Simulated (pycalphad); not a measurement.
Source of the numbers: pycalphad with the COST 507 light-alloy database (1999); pressure 1 atm. The data set is of 1999 and partly superseded. Amounts are mole fractions of atoms. Kinetics are ignored, which matters at the lower temperatures.

**Question.** Give the equilibrium state of Mn-20.81Si (wt.%) at 650 K.

**Answer.** MN5SI3, fraction 0.716, with 23.5 Si wt.%; MN3SI, fraction 0.284, with 14.6 Si wt.%.

**Question.** Give the equilibrium state of Mn-20.81Si (wt.%) at 1350 K.

**Answer.** MN5SI3, fraction 0.737, with 23.5 Si wt.%; LIQUID, fraction 0.263, with 13.9 Si wt.%.

Database names, with the compositions (at.%) that they take in these runs: MN5SI3: Mn 62 Si 38; MN3SI: Mn 75 Si 25.
